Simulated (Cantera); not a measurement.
A Cantera script and what it prints.

```python
import numpy as np
import cantera as ct

gas_names = [...]  # 139 gases of nasa_gas.yaml made of C, H, N, O, Ti
cond_names = """
    C(gr) C6H6(L) C7H8(L) C8H18(L),n-octa H2O(s) H2O(L) Ti(a) Ti(b) Ti(L) TiC(s) TiC(L) TiN(s) TiN(L)
    TiO(a) TiO(b) TiO(L) TiO2(ru) TiO2(L) Ti2O3(a) Ti2O3(b) Ti2O3(L) Ti3O5(a) Ti3O5(b) Ti3O5(L) Ti4O7(s)
    Ti4O7(L)
""".split()


# ... load() reads the species with a 1 bar reference pressure and builds the phases ...
atoms = {
    'Ti(OiPr)4': {'Ti': 1, 'C': 12, 'H': 28, 'O': 4},
    'N2': {'N': 2},
    'H2O': {'H': 2, 'O': 1},
}
top_T = {'C(gr)': 4500}  # K; cautious upper limits of use, not melting points


# ... equilibrate(T, P, feed) seeds the gas with the atoms and calls Mixture.equilibrate('TP', solver="vcs", rtol=1e-11, max_steps=5000) ...
results = []
P = 1333.22  # Pa
for T in [1025, 1125, 1225, 1325, 1425, 1525, 1625, 1725, 1825, 1925]:
    for m in [0.46, 0.65, 0.91, 1.3, 1.8, 2.5, 3.5, 4.9, 6.8, 9.6]:
        feed = {'Ti(OiPr)4': 1, 'N2': m, 'H2O': 2.7}  # mol
        mix = equilibrate(T, P, feed)
        results.append((T, P, feed, dict(zip(mix.species_names, mix.species_moles))))

for T, P, feed, n in results:
    print(f"{T:7g} {feed['N2']:10.4g}  " + (" + ".join(c for c in cond_names if n.get(c, 0) > 1e-12) or "gas only"))
```

Result:

```
   1025       0.46  C(gr) + TiO2(ru)
   1025       0.65  C(gr) + TiO2(ru)
   1025       0.91  C(gr) + TiO2(ru)
   1025        1.3  C(gr) + TiO2(ru)
   1025        1.8  C(gr) + TiO2(ru)
   1025        2.5  C(gr) + TiO2(ru)
   1025        3.5  C(gr) + TiO2(ru)
   1025        4.9  C(gr) + TiO2(ru)
   1025        6.8  C(gr) + TiO2(ru)
   1025        9.6  C(gr) + TiO2(ru)
   1125       0.46  C(gr) + Ti4O7(s)
   1125       0.65  C(gr) + Ti4O7(s)
   1125       0.91  C(gr) + Ti4O7(s)
   1125        1.3  C(gr) + Ti4O7(s)
   1125        1.8  C(gr) + Ti4O7(s)
   1125        2.5  C(gr) + Ti4O7(s)
   1125        3.5  C(gr) + Ti4O7(s)
   1125        4.9  C(gr) + Ti4O7(s)
   1125        6.8  C(gr) + Ti4O7(s)
   1125        9.6  C(gr) + TiN(s) + Ti4O7(s)
   1225       0.46  C(gr) + TiN(s) + Ti3O5(b)
   1225       0.65  C(gr) + TiN(s) + Ti3O5(b)
   1225       0.91  C(gr) + TiN(s)
   1225        1.3  C(gr) + TiN(s)
   1225        1.8  C(gr) + TiN(s)
   1225        2.5  C(gr) + TiN(s)
   1225        3.5  C(gr) + TiN(s)
   1225        4.9  C(gr) + TiN(s)
   1225        6.8  C(gr) + TiN(s)
   1225        9.6  C(gr) + TiN(s)
   1325       0.46  C(gr) + TiC(s)
   1325       0.65  C(gr) + TiC(s) + TiN(s)
   1325       0.91  C(gr) + TiC(s) + TiN(s)
   1325        1.3  C(gr) + TiN(s)
   1325        1.8  C(gr) + TiN(s)
   1325        2.5  C(gr) + TiN(s)
   1325        3.5  C(gr) + TiN(s)
   1325        4.9  C(gr) + TiN(s)
   1325        6.8  C(gr) + TiN(s)
   1325        9.6  C(gr) + TiN(s)
   1425       0.46  C(gr) + TiC(s)
   1425       0.65  C(gr) + TiC(s)
   1425       0.91  C(gr) + TiC(s)
   1425        1.3  C(gr) + TiC(s)
   1425        1.8  C(gr) + TiC(s)
   1425        2.5  C(gr) + TiC(s)
   1425        3.5  C(gr) + TiC(s)
   1425        4.9  C(gr) + TiC(s) + TiN(s)
   1425        6.8  C(gr) + TiN(s)
   1425        9.6  C(gr) + TiN(s)
   1525       0.46  C(gr) + TiC(s)
   1525       0.65  C(gr) + TiC(s)
   1525       0.91  C(gr) + TiC(s)
   1525        1.3  C(gr) + TiC(s)
   1525        1.8  C(gr) + TiC(s)
   1525        2.5  C(gr) + TiC(s)
   1525        3.5  C(gr) + TiC(s)
   1525        4.9  C(gr) + TiC(s)
   1525        6.8  C(gr) + TiC(s)
   1525        9.6  C(gr) + TiC(s)
   1625       0.46  C(gr) + TiC(s)
   1625       0.65  C(gr) + TiC(s)
   1625       0.91  C(gr) + TiC(s)
   1625        1.3  C(gr) + TiC(s)
   1625        1.8  C(gr) + TiC(s)
   1625        2.5  C(gr) + TiC(s)
   1625        3.5  C(gr) + TiC(s)
   1625        4.9  C(gr) + TiC(s)
   1625        6.8  C(gr) + TiC(s)
   1625        9.6  C(gr) + TiC(s)
   1725       0.46  C(gr) + TiC(s)
   1725       0.65  C(gr) + TiC(s)
   1725       0.91  C(gr) + TiC(s)
   1725        1.3  C(gr) + TiC(s)
   1725        1.8  C(gr) + TiC(s)
   1725        2.5  C(gr) + TiC(s)
   1725        3.5  C(gr) + TiC(s)
   1725        4.9  C(gr) + TiC(s)
   1725        6.8  C(gr) + TiC(s)
   1725        9.6  C(gr) + TiC(s)
   1825       0.46  C(gr) + TiC(s)
   1825       0.65  C(gr) + TiC(s)
   1825       0.91  C(gr) + TiC(s)
   1825        1.3  C(gr) + TiC(s)
   1825        1.8  C(gr) + TiC(s)
   1825        2.5  C(gr) + TiC(s)
   1825        3.5  C(gr) + TiC(s)
   1825        4.9  C(gr) + TiC(s)
   1825        6.8  C(gr) + TiC(s)
   1825        9.6  C(gr) + TiC(s)
   1925       0.46  C(gr) + TiC(s)
   1925       0.65  C(gr) + TiC(s)
   1925       0.91  C(gr) + TiC(s)
   1925        1.3  C(gr) + TiC(s)
   1925        1.8  C(gr) + TiC(s)
   1925        2.5  C(gr) + TiC(s)
   1925        3.5  C(gr) + TiC(s)
   1925        4.9  C(gr) + TiC(s)
   1925        6.8  C(gr) + TiC(s)
   1925        9.6  C(gr) + TiC(s)
```

Method: chemical equilibrium by Gibbs-energy minimisation in Cantera with the NASA 1993 tables (ideal gas, pure condensed phases). The feed counts by its element totals alone. Mutual solubility and eutectic melting of coexisting phases are not modelled. TiN, TiC: taken at fixed stoichiometry. Condensed phases not in the tables: Magnéli phases beyond Ti4O7, solid solutions among these carbides, nitrides and lower oxides.
